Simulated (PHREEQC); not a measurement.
PHREEQC input (ion-association model, phreeqc.dat):

```
SOLUTION 1
  temp 25
  units mol/kgw
  pH 7 charge
  P 0.02
  K 0.02
  S(6) 0.067
  Na 0.134
END
```

Output (species under 1e-08 mol/kgw left out):

```
Initial solution 1.

-----------------------------Solution composition------------------------------

	Elements           Molality       Moles

	K                 2.000e-02   2.000e-02
	Na                1.340e-01   1.340e-01
	P                 2.000e-02   2.000e-02
	S(6)              6.700e-02   6.700e-02

----------------------------Description of solution----------------------------

                                       pH  =   4.607      Charge balance
                                       pe  =   4.000
    Specific Conductance (µS/cm,  25°C)  = 12183
                        Density (g/cm³)  =   1.00738
                               Volume (L)  =   1.00482
                        Activity of water  =   0.996
                 Ionic strength (mol/kgw)  =   1.971e-01
                       Mass of water (kg)  =   1.000e+00
                 Total alkalinity (eq/kg)  =  -5.540e-15
                       Temperature (°C)  =  25.00
                  Electrical balance (eq)  =   3.611e-14
 Percent error, 100*(Cat-|An|)/(Cat+|An|)  =   0.00
                               Iterations  =  10
                                  Total H  = 1.110524e+02
                                  Total O  = 5.585422e+01

----------------------------Distribution of species----------------------------

                                               Log       Log       Log    mole V
   Species          Molality    Activity  Molality  Activity     Gamma  cm³/mol

   H+              3.097e-05   2.472e-05    -4.509    -4.607    -0.098      0.00
   H2O             5.551e+01   9.961e-01     1.744    -0.002     0.000     18.07
K             2.000e-02
   K+              1.804e-02   1.286e-02    -1.744    -1.891    -0.147      9.34
   KSO4-           1.954e-03   1.460e-03    -2.709    -2.836    -0.127     34.49
   KHPO4-          1.248e-06   9.325e-07    -5.904    -6.030    -0.127     38.72
Na            1.340e-01
   Na+             1.239e-01   9.277e-02    -0.907    -1.033    -0.126     -0.94
   NaSO4-          1.005e-02   7.510e-03    -1.998    -2.124    -0.127     17.52
   NaHPO4-         9.002e-06   6.724e-06    -5.046    -5.172    -0.127     47.64
P             2.000e-02
   H2PO4-          1.981e-02   1.480e-02    -1.703    -1.830    -0.127     33.82
   HPO4-2          1.242e-04   3.717e-05    -3.906    -4.430    -0.524      8.27
   H3PO4           5.148e-05   5.387e-05    -4.288    -4.269     0.020     47.41
   NaHPO4-         9.002e-06   6.724e-06    -5.046    -5.172    -0.127     47.64
   KHPO4-          1.248e-06   9.325e-07    -5.904    -6.030    -0.127     38.72
S(6)          6.700e-02
   SO4-2           5.494e-02   1.615e-02    -1.260    -1.792    -0.532     16.07
   NaSO4-          1.005e-02   7.510e-03    -1.998    -2.124    -0.127     17.52
   KSO4-           1.954e-03   1.460e-03    -2.709    -2.836    -0.127     34.49
   HSO4-           5.197e-05   3.882e-05    -4.284    -4.411    -0.127     40.65

------------------------------Saturation indices-------------------------------

  Phase               SI** log IAP   log K(298 K,   1 atm)

  H2(g)           -17.26    -20.36   -3.10  H2
  H2O(g)           -1.50     -0.00    1.50  H2O
  O2(g)           -48.76    -51.66   -2.89  O2

**For a gas, SI = log10(fugacity). Fugacity = pressure * phi / 1 atm.
  For ideal gases, phi = 1.
```

Precipitation was switched off in this run. Species that the database lacks are ignored. Rows of some solids may be left out of the saturation table. The pe isn't typed and stays at its default of 4, so the indices of metals, sulfur and redox gases mean little.
